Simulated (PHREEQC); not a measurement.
Solution (84 °C): 0.013 mol SrCl2, 0.001 mol CO2 and 0.0019 mol MgSO4 per kg of water. Closed to the air; pH follows from the charge balance.

All values are PHREEQC results (ion-association model, phreeqc.dat), not measurements.

Precipitation was switched off in this run.

**Question.** Estimate the pH.

**Answer.** pH 4.60.

**Question.** In which forms is S present?

**Answer.** SO4-2 47 %, SrSO4 40 %, MgSO4 13 % of the S.

The solution is supersaturated, for example in Celestite, so a real one may precipitate; this is no full list. Complexes and solids missing from the database can't appear. Away from 25 °C the constants follow the database's enthalpies or fits; those with neither stay at their 25 °C values.
